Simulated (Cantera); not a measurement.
## Reactions in the system Cr-H-N-O

Standard-state values (1 bar) from the NASA 1993 polynomials, evaluated with Cantera. Values are per mole of reaction as written; species without (g) are pure solids or liquids, kept so even where they would boil at 1 bar.

4 Cr + 4 NH₃(g) + 3 O₂(g) ⇌ 4 CrN + 6 H₂O(g)

```
T (K)  ΔH° (kJ)  ΔS° (J/K)  ΔG° (kJ)  log10 K
-----  --------  ---------  --------  -------
300     -1736.2     -198.7   -1676.6   291.92
598     -1721.0     -161.5   -1624.4   141.89
798     -1716.5     -154.9   -1592.9   104.26
998     -1714.6     -152.7   -1562.2    81.76
1198    -1715.1     -153.2   -1531.6    66.78
1398    -1718.1     -155.4   -1500.8    56.07
```
